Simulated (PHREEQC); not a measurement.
PHREEQC input (Pitzer model, pitzer.dat):

```
SOLUTION 1
  temp 25
  units mol/kgw
  pH 7 charge
  Cl 4.314
  Mn 0.17
  Na 0.074
END
```

Output (species under 1e-08 mol/kgw left out):

```
Initial solution 1.

-----------------------------Solution composition------------------------------

	Elements           Molality       Moles

	Cl                4.314e+00   4.314e+00
	Mn                1.700e-01   1.700e-01
	Na                7.400e-02   7.400e-02

----------------------------Description of solution----------------------------

                                       pH  =  -1.365      Charge balance
                                       pe  =   4.000
    Specific Conductance (µS/cm,  25°C)  = 654233
                        Density (g/cm³)  =   1.07521
                               Volume (L)  =   1.08622
                        Activity of water  =   0.791
                 Ionic strength (mol/kgw)  =   4.484e+00
                       Mass of water (kg)  =   1.000e+00
                 Total alkalinity (eq/kg)  =  -3.900e+00
                       Temperature (°C)  =  25.00
                  Electrical balance (eq)  =   1.670e-13
 Percent error, 100*(Cat-|An|)/(Cat+|An|)  =   0.00
                               Iterations  =  16
                         Gamma iterations  =   5
                      Osmotic coefficient  =   1.54060
                         Density of water  =   0.99704
                                  Total H  = 1.149124e+02
                                  Total O  = 5.550622e+01

----------------------------Distribution of species----------------------------

                                                    MacInnes  MacInnes
                                MacInnes       Log       Log       Log    mole V
   Species          Molality    Activity  Molality  Activity     Gamma  cm³/mol

   H+              3.900e+00   2.317e+01     0.591     1.365     0.774      0.00
   H2O             5.551e+01   7.908e-01     1.744    -0.102     0.000     18.07
Cl            4.314e+00
   Cl-             4.314e+00   2.521e+00     0.635     0.402    -0.233     19.85
Mn            1.700e-01
   Mn+2            1.700e-01   4.695e-01    -0.770    -0.328     0.441    -14.32
Na            7.400e-02
   Na+             7.400e-02   2.238e-01    -1.131    -0.650     0.481      0.89

------------------------------Saturation indices-------------------------------

  Phase               SI** log IAP   log K(298 K,   1 atm)

  H2O(g)           -1.60     -0.10    1.50  H2O
  Halite           -1.83     -0.25    1.58  NaCl

**For a gas, SI = log10(fugacity). Fugacity = pressure * phi / 1 atm.
  For ideal gases, phi = 1.
```

This is a speciation only: nothing precipitates in the calculation. In brines, pH and single-ion activities rest on the MacInnes convention. Rows of some solids may be left out of the saturation table. The pe isn't typed and stays at its default of 4, so the indices of metals, sulfur and redox gases mean little.
